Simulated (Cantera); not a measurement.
Source: NASA polynomial tables (part measured, part estimated), evaluated in Cantera. Values are per mole of reaction as written; species without (g) are pure solids or liquids, kept so even where they would boil at 1 bar. NbO: taken at fixed stoichiometry.

Task: Between 300 and 1448 K, where is each reaction favourable under standard conditions?
- 2 NbO + 3 NO2(g) → Nb2O5 + 3 NO(g)
- 2 N2(g) + NbO2(g) → 2 N2O(g) + Nb

Result: 
- 2 NbO + 3 NO2(g) → Nb2O5 + 3 NO(g): ΔG° is -876 kJ at 300 K and -852 kJ at 1448 K; it stays negative (K > 1). ΔH° is -869 kJ and ΔS° -12 J/K at 1448 K.
- 2 N2(g) + NbO2(g) → 2 N2O(g) + Nb: ΔG° is 417 kJ at 300 K and 613 kJ at 1448 K; it stays positive (K < 1). ΔH° is 379 kJ and ΔS° -161 J/K at 1448 K.
